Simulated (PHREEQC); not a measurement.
0.5 mol of CdOHCl (CdOHCl) is brought to equilibrium with 1 kg of water, with rising amounts of ZnCl2, at 25 °C. O2 is buffered at 0.21 atm. No CO2 enters from the air. The run lets CdOHCl, Zincite(c), Zn5(OH)8Cl2, Cd(OH)2 precipitate or redissolve, and no other solid.

Equilibrium calculation in PHREEQC: ion-association model, wateq4f.dat.

```csv
ZnCl2 added (mol),pH,dissolved Cl (mol/kgw),Zn5(OH)8Cl2 (mol),Zincite(c) (mol),Cd(OH)2 (mol),Zn+2 (mol/kgw),CdCl+ (mol/kgw)
0,8.12,0.0142,0,0,0.00700,0,0.00271
0.0208,7.21,0.0809,0,0.0196,0,0.00114,0.0239
0.0417,7.01,0.130,0.00782,0,0,0.00239,0.0399
0.0625,6.84,0.194,0.0115,0,0,0.00424,0.0595
0.0833,6.73,0.258,0.0152,0,0,0.00626,0.0778
0.104,6.65,0.321,0.0189,0,0,0.00840,0.0951
0.125,6.58,0.385,0.0225,0,0,0.0106,0.112
0.146,6.53,0.449,(withheld),0,0,(withheld),0.128
0.167,6.48,0.512,0.0297,0,0,0.0153,0.143
0.188,6.44,0.576,0.0333,0,0,0.0178,0.157
0.208,6.41,0.636,0.0367,0,0,(withheld),0.170
0.229,6.38,0.699,(withheld),0,0,0.0226,0.184
0.25,6.35,0.762,0.0437,0,0,0.0251,0.197
```

**Question.** What belongs in the gaps?

**Answer.** 
- 0.146, Zn5(OH)8Cl2 (mol): 0.0261
- 0.146, Zn+2 (mol/kgw): 0.0130
- 0.208, Zn+2 (mol/kgw): 0.0201
- 0.229, Zn5(OH)8Cl2 (mol): 0.0402

Species that the database lacks are ignored.
